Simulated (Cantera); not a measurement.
Standard-state values (1 bar) from the NASA 1993 polynomials, evaluated with Cantera. Values are per mole of reaction as written; species without (g) are pure solids or liquids, kept so even where they would boil at 1 bar.

6 CsCl + 2 NH4Cl = N2(g) + 6 Cs + 8 HCl(g)

| T (K) | ΔH° (kJ) | ΔS° (J/K) | ΔG° (kJ) | log10 K | condensed phases |
|---|---|---|---|---|---|
| 300 | ___ | ___ | ___ | ___ | CsCl(s), NH4Cl(s), Cs(s) |
| 400 | ___ | ___ | ___ | ___ | CsCl(s), NH4Cl(s), Cs(l) |
| 425 | 2552.6 | 1422.0 | 1948.2 | -239.44 | CsCl(s), NH4Cl(s), Cs(l) |
| 450 | 2550.1 | 1416.4 | 1912.8 | -222.02 | CsCl(s), NH4Cl(s), Cs(l) |
| 475 | 2540.4 | 1395.1 | 1877.7 | -206.48 | CsCl(s), NH4Cl(s), Cs(l) |
| 500 | 2538.7 | 1391.7 | 1842.9 | -192.52 | CsCl(s), NH4Cl(s), Cs(l) |
| 525 | 2536.8 | 1387.9 | 1808.1 | -179.89 | CsCl(s), NH4Cl(s), Cs(l) |
| 550 | ___ | ___ | ___ | ___ | CsCl(s), NH4Cl(s), Cs(l) |
| 575 | 2532.2 | 1379.5 | 1738.9 | -157.97 | CsCl(s), NH4Cl(s), Cs(l) |
| 600 | 2529.5 | 1375.0 | 1704.5 | -148.39 | CsCl(s), NH4Cl(s), Cs(l) |
| 625 | 2526.6 | 1370.3 | 1670.2 | -139.58 | CsCl(s), NH4Cl(s), Cs(l) |
| 650 | ___ | ___ | ___ | ___ | CsCl(s), NH4Cl(s), Cs(l) |

**Question.** Some entries are withheld; supply them.

**Answer.** 
- 300, ΔH° (kJ): 2547.6
- 300, ΔS° (J/K): 1400.9
- 300, ΔG° (kJ): 2127.4
- 300, log10 K: -370.40
- 400, ΔH° (kJ): 2554.7
- 400, ΔS° (J/K): 1427.2
- 400, ΔG° (kJ): 1983.8
- 400, log10 K: -259.06
- 550, ΔH° (kJ): 2534.6
- 550, ΔS° (J/K): 1383.8
- 550, ΔG° (kJ): 1773.5
- 550, log10 K: -168.43
- 650, ΔH° (kJ): 2523.5
- 650, ΔS° (J/K): 1365.4
- 650, ΔG° (kJ): 1636.0
- 650, log10 K: -131.47
